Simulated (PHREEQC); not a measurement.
Part of a PHREEQC output (ion-association model, wateq4f.dat) (species under 1e-09 mol/kgw left out):

```
Initial solution 1.

-----------------------------Solution composition------------------------------

	Elements           Molality       Moles

	Li                5.800e-02   5.800e-02
	S(6)              7.590e-01   7.590e-01

----------------------------Description of solution----------------------------

                                       pH  =   0.246      Charge balance
                                       pe  =   4.000
                        Activity of water  =   0.973
                 Ionic strength (mol/kgw)  =   8.673e-01
                       Mass of water (kg)  =   1.000e+00
                 Total alkalinity (eq/kg)  =  -1.460e+00
                       Temperature (°C)  =  20.00
                  Electrical balance (eq)  =  -1.096e-13
 Percent error, 100*(Cat-|An|)/(Cat+|An|)  =  -0.00
                               Iterations  =  10
                                  Total H  = 1.124724e+02
                                  Total O  = 5.854222e+01

----------------------------Distribution of species----------------------------

                                               Log       Log       Log    mole V
   Species          Molality    Activity  Molality  Activity     Gamma  cm³/mol

   H+              7.575e-01   5.671e-01    -0.121    -0.246    -0.126      0.00
   H2O             5.551e+01   9.733e-01     1.744    -0.012     0.000     18.05
Li            5.800e-02
   Li+             5.571e-02   3.798e-02    -1.254    -1.420    -0.166     (0)
   LiSO4-          2.287e-03   1.489e-03    -2.641    -2.827    -0.186     (0)
S(6)          7.590e-01
   HSO4-           7.025e-01   4.448e-01    -0.153    -0.352    -0.198     (0)
   SO4-2           5.417e-02   8.978e-03    -1.266    -2.047    -0.781     (0)
   LiSO4-          2.287e-03   1.489e-03    -2.641    -2.827    -0.186     (0)

------------------------------Saturation indices-------------------------------

  Phase               SI** log IAP   log K(293 K,   1 atm)

  H2(g)            -8.49    -11.62   -3.13  H2
  H2O(g)           -1.65     -0.01    1.64  H2O
  O2(g)           -67.95    -70.80   -2.85  O2

**For a gas, SI = log10(fugacity). Fugacity = pressure * phi / 1 atm.
  For ideal gases, phi = 1.
```

Problem. What share of the S does its main species hold, and what mean charge does dissolved S carry?

Solution. HSO4- holds 93 % of the S; over all its species the charge per S is -1.07.

This is a speciation only: nothing precipitates in the calculation. Caution: at this ionic strength the ion-association model is outside its range; a Pitzer model would be the better tool where its parameters exist. Rows of some solids may be left out of the saturation table. The pe isn't typed and stays at its default of 4, so the indices of metals, sulfur and redox gases mean little.
